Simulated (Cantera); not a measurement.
# Adiabatic ignition

An adiabatic, constant-volume homogeneous reactor starts with 21.1 % CH3OH, 13.2 % O2, 49.6 % N2, 16.1 % H2O, equivalence ratio 2.4, at 1350 K and 1280 Torr.

Computed with Cantera and GRI-Mech 3.0 (53 species, 325 reactions). GRI-Mech 3.0 was tuned for natural gas; its chemistry of methanol as a main component is partial and can be far from experiment.

| t (s) | T (K) | P (bar) | x CH3OH | x O2 | x H2O | x H2O2 | x CH2O |
|---|---|---|---|---|---|---|---|
| 3.00e-6 | 1350 | 1.70 | 0.211 | 0.132 | 0.161 | 4.01e-9 | 4.84e-6 |
| 6.59e-6 | 1350 | 1.70 | 0.211 | 0.132 | 0.161 | 2.46e-8 | 1.18e-5 |
| 1.45e-5 | 1350 | 1.70 | 0.211 | 0.132 | 0.161 | 1.65e-7 | 2.95e-5 |
| 3.18e-5 | 1350 | 1.70 | 0.211 | 0.132 | 0.161 | 1.13e-6 | 7.54e-5 |
| 6.98e-5 | 1350 | 1.70 | 0.211 | 0.132 | 0.161 | 6.82e-6 | 0.000223 |
| 0.000153 | 1351 | 1.70 | 0.210 | 0.131 | 0.161 | 3.92e-5 | 0.00101 |
| 0.000337 | 1379 | 1.76 | 0.190 | 0.123 | 0.169 | 0.000954 | 0.0154 |
| 0.000739 | 2467 | 4.02 | <1e-12 | 2.13e-5 | 0.289 | 1.75e-8 | 3.21e-8 |
| 0.00162 | 2467 | 4.02 | <1e-12 | 2.13e-5 | 0.289 | 1.75e-8 | 3.21e-8 |
| 0.00357 | 2466 | 4.02 | <1e-12 | 2.12e-5 | 0.289 | 1.75e-8 | 3.21e-8 |
| 0.00783 | 2466 | 4.02 | <1e-12 | 2.11e-5 | 0.289 | 1.74e-8 | 3.21e-8 |
| 0.0172 | 2466 | 4.02 | <1e-12 | 2.10e-5 | 0.289 | 1.74e-8 | 3.21e-8 |
| 0.0378 | 2466 | 4.02 | <1e-12 | 2.10e-5 | 0.289 | 1.74e-8 | 3.21e-8 |
| 0.0829 | 2466 | 4.02 | <1e-12 | 2.10e-5 | 0.289 | 1.74e-8 | 3.21e-8 |
| 0.182 | 2466 | 4.02 | <1e-12 | 2.10e-5 | 0.289 | 1.74e-8 | 3.21e-8 |
| 0.400 | 2466 | 4.02 | <1e-12 | 2.10e-5 | 0.289 | 1.74e-8 | 3.21e-8 |
x: mole fraction; the columns are a selection and need not sum to one.

```yaml
time_of_steepest_temperature_rise: 0.386 ms
temperature at 0.400 s: 2466 K
equilibrium_temperature: 2466 K
x(CH3OH) at 0.400 s: <1e-12 (gas-phase equilibrium <1e-12)
x(O2) at 0.400 s: 2.10e-5 (gas-phase equilibrium 2.10e-5)
x(H2O) at 0.400 s: 0.289 (gas-phase equilibrium 0.289)
```
